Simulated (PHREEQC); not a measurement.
0.058 mol of Quartz (SiO2) reacts with 1 kg of water at 25 °C by the database's rate law, with 7.4 m² per mol, salt factor 1. Oxygen is held at 0.21 atm. The system is closed to CO2. No other solid was allowed to form.

Computed with PHREEQC (ion-association model, phreeqc.dat).

Problem. Predict SI of Quartz at time (s) = 100000, 159000, 400000, 634000, 4000000.

Solution. 
```tsv
time (s)	SI of Quartz
100000	-5.08
159000	-4.88
400000	-4.48
634000	-4.28
4000000	-3.48
```

Species that the database lacks are ignored.
